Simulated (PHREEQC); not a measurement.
Part of a PHREEQC output (ion-association model, phreeqc.dat) (species under 1e-09 mol/kgw left out):

```
Initial solution 1.

-----------------------------Solution composition------------------------------

	Elements           Molality       Moles

	Cl                3.150e-01   3.150e-01
	Cu(2)             1.200e-01   1.200e-01

----------------------------Description of solution----------------------------

                                       pH  =   1.237      Charge balance
                                       pe  =   4.000
    Specific Conductance (µS/cm,  25°C)  = 41412
                        Density (g/cm³)  =   1.01283
                               Volume (L)  =   1.00596
                        Activity of water  =   0.992
                 Ionic strength (mol/kgw)  =   3.898e-01
                       Mass of water (kg)  =   1.000e+00
                 Total alkalinity (eq/kg)  =  -7.500e-02
                       Temperature (°C)  =  25.00
                  Electrical balance (eq)  =   1.946e-11
 Percent error, 100*(Cat-|An|)/(Cat+|An|)  =   0.00
                               Iterations  =  11
                                  Total H  = 1.110874e+02
                                  Total O  = 5.550622e+01

----------------------------Distribution of species----------------------------

                                               Log       Log       Log    mole V
   Species          Molality    Activity  Molality  Activity     Gamma  cm³/mol

   H+              7.500e-02   5.797e-02    -1.125    -1.237    -0.112      0.00
   H2O             5.551e+01   9.917e-01     1.744    -0.004     0.000     18.07
Cl            3.150e-01
   Cl-             2.917e-01   1.946e-01    -0.535    -0.711    -0.176     18.62
   CuCl+           2.063e-02   1.379e-02    -1.686    -1.860    -0.175      1.45
   CuCl2           1.317e-03   1.441e-03    -2.880    -2.841     0.039     31.02
   CuCl3-          1.488e-06   9.947e-07    -5.827    -6.002    -0.175     (0)
   CuCl4-2         4.127e-09   9.700e-10    -8.384    -9.013    -0.629     (0)
Cu(2)         1.200e-01
   Cu+2            9.805e-02   2.633e-02    -1.009    -1.580    -0.571    -25.53
   CuCl+           2.063e-02   1.379e-02    -1.686    -1.860    -0.175      1.45
   CuCl2           1.317e-03   1.441e-03    -2.880    -2.841     0.039     31.02
   CuCl3-          1.488e-06   9.947e-07    -5.827    -6.002    -0.175     (0)
   CuOH+           6.739e-09   4.505e-09    -8.171    -8.346    -0.175     (0)
   CuCl4-2         4.127e-09   9.700e-10    -8.384    -9.013    -0.629     (0)

------------------------------Saturation indices-------------------------------

  Phase               SI** log IAP   log K(298 K,   1 atm)

  H2(g)           -10.52    -13.62   -3.10  H2
  H2O(g)           -1.51     -0.00    1.50  H2O
  O2(g)           -62.25    -65.14   -2.89  O2

**For a gas, SI = log10(fugacity). Fugacity = pressure * phi / 1 atm.
  For ideal gases, phi = 1.
```

Task: What share of the Cu does its main species hold, and what mean charge does dissolved Cu carry?

Result: Cu+2 holds 82 % of the Cu; over all its species the charge per Cu is 1.81.

Precipitation was switched off in this run. Rows of some solids may be left out of the saturation table. The pe isn't typed and stays at its default of 4, so the indices of metals, sulfur and redox gases mean little. The printed conductance leaves out ions that have no diffusion coefficient in the database.
